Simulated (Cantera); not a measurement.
Input (Python, Cantera) and output of one run.

```python
import numpy as np
import cantera as ct

gas_names = [...]  # 91 gases of nasa_gas.yaml made of C, Cl, H
cond_names = """
    C(gr) C6H6(L) C7H8(L) C8H18(L),n-octa
""".split()


# ... load() reads the species with a 1 bar reference pressure and builds the phases ...
atoms = {
    'CCl4': {'C': 1, 'CL': 4},
    'H2': {'H': 2},
}
top_T = {'C(gr)': 4500}  # K; cautious upper limits of use, not melting points


# ... equilibrate(T, P, feed) seeds the gas with the atoms and calls Mixture.equilibrate('TP', solver="vcs", rtol=1e-11, max_steps=5000) ...
results = []
T = 1423.15  # K
P = 11000  # Pa
for m in [0.14, 0.23, 0.37, 0.59, 0.96, 1.6, 2.5, 4.1, 6.6]:
    feed = {'CCl4': 1, 'H2': m}  # mol
    mix = equilibrate(T, P, feed)
    results.append((T, P, feed, dict(zip(mix.species_names, mix.species_moles))))

top = {s: max(r[3][s] / sum(r[3][g] for g in gas_names) for r in results) for s in gas_names}
cols = sorted((s for s in top if top[s] > 1e-06), key=lambda s: -top[s])[:8]
seen = [c for c in cond_names if any(r[3].get(c, 0) > 1e-12 for r in results)]
print("log10 of partial pressures in bar; condensed amounts in mol")
print(f"{'n(H2)':>10s}" + "".join(f"{s[:9]:>10s}" for s in cols + seen))
for T, P, feed, n in results:
    ng = sum(n[g] for g in gas_names)
    print(f"{feed['H2']:10.4g}" + "".join(f"{np.log10(max(n[s] / ng * P / 1e5, 1e-99)):10.3f}" for s in cols)
          + "".join(f"{n.get(c, 0):10.4g}" for c in seen))
```

Result:

```
log10 of partial pressures in bar; condensed amounts in mol
     n(H2)       HCL       CL2        H2        CL       CH4      CCL4         H     C2CL2     C(gr)
      0.14    -1.862    -1.064   -10.247    -2.002   -22.913    -5.658   -10.300    -6.500    0.9999
      0.23    -1.663    -1.104    -9.810    -2.022   -22.039    -5.737   -10.082    -6.540    0.9999
      0.37    -1.482    -1.166    -9.384    -2.053   -21.188    -5.862    -9.869    -6.602         1
      0.59    -1.316    -1.269    -8.949    -2.105   -20.318    -6.068    -9.651    -6.705         1
      0.96    -1.159    -1.463    -8.442    -2.202   -19.303    -6.457    -9.398    -6.900         1
       1.6    -1.017    -1.987    -7.633    -2.463   -17.686    -7.503    -8.993    -7.423         1
       2.5    -1.010    -7.694    -1.913    -5.317    -6.245   -18.917    -6.133   -13.130         1
       4.1    -1.142    -8.449    -1.422    -5.694    -5.263   -20.427    -5.888   -13.885    0.9997
       6.6    -1.291    -8.938    -1.230    -5.939    -4.881   -21.406    -5.792   -14.374    0.9989
```

These are equilibrium values from Cantera (NASA tables, ideal gas, pure condensed phases), not measurements of a reactor.
